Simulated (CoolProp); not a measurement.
The fluid at 293.15 K and 0.276 MPa is compressed adiabatically to 1.56 MPa with isentropic efficiency 0.6. The same conditions are run with several fluids, on thermodynamics alone (safety and materials aside).

The numbers come from the reference Helmholtz-energy equation of state of each fluid (R1234ze(E): Thol 2016; hydrogen chloride: Thol 2018; R507A: Lemmon 2003; ethane: Bücker 2006) in CoolProp. Blends and air are pseudo-pure fits.

Rank R1234ze(E), hydrogen chloride, R507A, ethane by work (kJ/kg), highest first.

ethane (259), hydrogen chloride (245), R507A (71.0), R1234ze(E) (57.5)

```json
[
 {"fluid": "R1234ze(E)", "final temperature (K)": "370.1", "final density (kg/m³)": "71.8"},
 {"fluid": "hydrogen chloride", "final temperature (K)": "600.4", "final density (kg/m³)": "11.5"},
 {"fluid": "R507A", "final temperature (K)": "379.6", "final density (kg/m³)": "55.1"},
 {"fluid": "ethane", "final temperature (K)": "427.2", "final density (kg/m³)": "13.7"}
]
```
